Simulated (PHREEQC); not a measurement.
Predominance of Pb at 25 °C: total Pb 6e-06 mol/kgw, in an inert sodium salt; pH is set by adding NaOH or an inert acid, and the ionic strength runs from 0.0010 to 0.53 mol/kgw over the map. No CO2 enters from the air. The second axis is log10 of total S(6) in mol/kgw; Pb is present as Pb, under 0.21 atm of O2. Solids allowed: Litharge, Anglesite, Larnakite. Others were left out.  Each point names the form that holds most of the Pb.

All values are PHREEQC results (ion-association model, wateq4f.dat), not measurements.

### Question
At log total S(6) = -2.9, how does the predominant form change with pH (grid from 1 to 9, step 0.5)?

### Answer
Pb+2 at pH 1 to 7; Larnakite (solid) at pH 7.5 to 9.

### Question
At log total S(6) = -6.4, how does the predominant form change with pH (grid from 1 to 9, step 0.5)?

### Answer
Pb+2 at pH 1 to 7.5; PbOH+ at pH 8 to 9.

Phases and species missing from the database can't appear, and slow reactions may keep a real system off this map.
